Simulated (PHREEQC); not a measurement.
0.1 mol of Quartz (SiO2) reacts with 1 kg of water at 40 °C by the database's rate law, with 18 m² per mol, salt factor 1. O2 is buffered at 0.21 atm. CO2 from the air is kept out. Nothing may precipitate in this run.

Equilibrium calculation in PHREEQC: ion-association model, phreeqc.dat.

### Question
Predict SI of Quartz at time (s) = 7540, 47500, 119000, 1190000, 1890000.

### Answer
```
time (s)  SI of Quartz
--------  ------------
7540             -5.03
47500            -4.24
119000           -3.84
1190000          -2.84
1890000          -2.64
```

At this temperature some constants are extrapolated from 25 °C, and those without enthalpy data are left unchanged.
